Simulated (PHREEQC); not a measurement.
Part of a PHREEQC output (ion-association model, phreeqc.dat) (species under 1e-09 mol/kgw left out):

```
Initial solution 1.

-----------------------------Solution composition------------------------------

	Elements           Molality       Moles

	F                 1.000e-03   1.000e-03
	Na                3.400e-05   3.400e-05

----------------------------Description of solution----------------------------

                                       pH  =   3.280      Charge balance
                                       pe  =   4.000
    Specific Conductance (µS/cm,  25°C)  = 217
                        Density (g/cm³)  =   0.99926
                               Volume (L)  =   1.00076
                        Activity of water  =   1.000
                 Ionic strength (mol/kgw)  =   5.729e-04
                       Mass of water (kg)  =   1.000e+00
                 Total alkalinity (eq/kg)  =  -9.660e-04
                       Temperature (°C)  =  25.00
                           Pressure (atm)  = 50.00
                  Electrical balance (eq)  =   3.596e-16
 Percent error, 100*(Cat-|An|)/(Cat+|An|)  =   0.00
                               Iterations  =   7
                                  Total H  = 1.110134e+02
                                  Total O  = 5.550622e+01

----------------------------Distribution of species----------------------------

                                               Log       Log       Log    mole V
   Species          Molality    Activity  Molality  Activity     Gamma  cm³/mol

   H+              5.389e-04   5.250e-04    -3.269    -3.280    -0.011      0.00
   H2O             5.551e+01   1.000e+00     1.744    -0.000     0.000     18.03
F             1.000e-03
   F-              5.720e-04   5.566e-04    -3.243    -3.254    -0.012     -1.19
   HF              4.262e-04   4.263e-04    -3.370    -3.370     0.000     12.60
   HF2-            9.156e-07   8.910e-07    -6.038    -6.050    -0.012     22.07
   NaF             1.039e-08   1.039e-08    -7.984    -7.984     0.000      7.41
Na            3.400e-05
   Na+             3.399e-05   3.308e-05    -4.469    -4.480    -0.012     -1.33
   NaF             1.039e-08   1.039e-08    -7.984    -7.984     0.000      7.41

------------------------------Saturation indices-------------------------------

  Phase               SI** log IAP   log K(298 K,  50 atm)

  H2(g)           -14.61    -17.73   -3.13  H2
  H2O(g)           -1.49     -0.00    1.49  H2O
  O2(g)           -54.04    -56.96   -2.92  O2

**For a gas, SI = log10(fugacity). Fugacity = pressure * phi / 1 atm.
  For ideal gases, phi = 1.
```

Problem. What share of the F does its main species hold, and what mean charge does dissolved F carry?

Solution. F- holds 57 % of the F; over all its species the charge per F is -0.57.

No solid was allowed to form. Complexes and solids missing from the database can't appear. Under pressure, the constants of complexes without a molar volume in the database are unreliable. Rows of some solids may be left out of the saturation table. The pe isn't typed and stays at its default of 4, so the indices of metals, sulfur and redox gases mean little. Solids without a molar volume get a wrong pressure term in the table.
